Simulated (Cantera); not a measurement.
A perfectly stirred reactor is fed with C2H6 : O2 : N2 = 1 : 4.27 : 16 (molar parts), equivalence ratio 0.82, at 7050 Torr; it is adiabatic with a 525 K inlet, and is followed from long to short residence time, starting on the burning branch (τ in s: 0.25, 0.077, 0.024, 0.0075, 0.0023, 0.00072, 0.00022, 7e-05, 2.2e-05, 6.8e-06).

Computed with Cantera and GRI-Mech 3.0 (53 species, 325 reactions).

Q: What does this change do: 0.86 parts H2O added?

A: 
| quantity | before | after |
|---|---|---|
| blow-out, bracketed by the residence times tried | burning at 22.0 µs, out at 6.80 µs | burning at 22.0 µs, out at 6.80 µs |
| x(C2H6) at τ = 0.250 s | 1.89e-8 | 2.45e-8 |
| x(O2) at τ = 0.250 s | 0.0334 | 0.0326 |
| x(CH2) at τ = 0.250 s | 3.42e-9 | 3.42e-9 |
| x(CH2O) at τ = 0.250 s | 2.58e-8 | 2.90e-8 |
| x(H) at τ = 0.250 s | 4.17e-5 | 2.68e-5 |
| x(C2H6) at τ = 0.720 ms | 4.94e-6 | 6.07e-6 |
| x(O2) at τ = 0.720 ms | 0.0369 | 0.0354 |
| x(CH2) at τ = 0.720 ms | 7.99e-7 | 7.88e-7 |
| x(CH2O) at τ = 0.720 ms | 4.61e-6 | 4.81e-6 |
| x(H) at τ = 0.720 ms | 0.000209 | 0.000172 |
